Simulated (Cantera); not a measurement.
Input: 1 mol C2F6, 0.075 mol CH4, 0.38 mol H2, held at 1225 °C and 1200 Pa.

These are equilibrium values from Cantera (NASA tables, ideal gas, pure condensed phases), not measurements of a reactor. Candidate condensed phases: C, C6H6, C7H8, C8H18; 95 gas species. The feed counts by its element totals alone. Gases not in the tables: C2F6 and larger saturated fluorocarbons. Rates play no part.

Base state: CF4 0.538, HF 0.462, CF2 0.000278, CF3 5.82e-5, F 4.52e-5 (mole fractions); condensed: C(graphite).

Problem. What changes in the equilibrium state with this change: CH4 from 0.075 to 1.2 mol?

Solution. 
| species | before | after |
|---|---|---|
| HF | 0.462 | 0.981 |
| CF4 | 0.538 | 0.0194 |
| CF2 | 0.000278 | 5.28e-5 |
| CF3 | 5.82e-5 | 4.81e-6 |
| F | 4.52e-5 | 1.97e-5 |
| C(graphite), mol | 0.840 | 3.09 |

Problem. What changes in the equilibrium state with this change: temperature from 1225 °C to 2002 °C?

Solution. 
```
species             before    after
----------------  --------  -------
HF                   0.462    0.321
CF2               0.000278    0.302
F                  4.52e-5    0.199
CF4                  0.538    0.164
CF3                5.82e-5   0.0115
CF                 7.32e-9  0.00302
C2F2                 <1e-9  1.13e-5
H                  6.85e-9  1.06e-5
C(graphite), mol     0.840    0.488
```

Problem. What changes in the equilibrium state with this change: CH4 from 0.075 to 0.35 mol?

Solution. 
```csv
species,before,after
HF,0.462,0.692
CF4,0.538,0.308
CF2,0.000278,0.000210
CF3,5.82e-5,3.83e-5
F,4.52e-5,3.93e-5
"C(graphite), mol",0.840,1.39
```
